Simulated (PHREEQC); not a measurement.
Brine: an equilibrium model

A solution holds 2.1 mol/kgw MgCl2 and 5e-05 mol/kgw H4SiO4, at 20 °C. Closed to the air; pH follows from the charge balance.

Equilibrium calculation in PHREEQC: Pitzer model, pitzer.dat.

Each row changes one thing in this solution. Precipitation was switched off in this run.

```tsv
case	pH	MgOH+ (mol/kgw)	SI of Bischofite (MgCl2:6H2O)	SI of MgCl2_4H2O (MgCl2:4H2O)
as made	5.21	1.00e-6	-3.34	-5.61
H4SiO4 from 5e-05 to 0.0005 mol/kgw	5.15	8.81e-7	-3.34	-5.61
MgCl2 from 2.1 to 4.2 mol/kgw	3.71	2.41e-6	-1.16	-3.05
H4SiO4 left out	5.22	1.02e-6	-3.34	-5.61
temperature from 20 to 45 °C	(withheld)	(withheld)	-3.26	-5.34
H4SiO4 replaced by K2SiO3 at the same molality	7.19	(withheld)	-3.34	-5.61
0.02 mol/kgw Ca(OH)2 added	9.82	0.0392	-3.37	-5.63
0.27 mol/kgw Na2SO4 added	5.28	1.42e-6	-3.33	-5.58
```

Fill in the missing entries.


- temperature from 20 to 45 °C, pH: 4.91
- temperature from 20 to 45 °C, MgOH+ (mol/kgw): 2.68e-6
- H4SiO4 replaced by K2SiO3 at the same molality, MgOH+ (mol/kgw): 9.52e-5

Species that the database lacks are ignored. Some of these states are supersaturated (in Brucite, for instance). In brines, pH and single-ion activities rest on the MacInnes convention. Constants without temperature data keep their 25 °C values here.
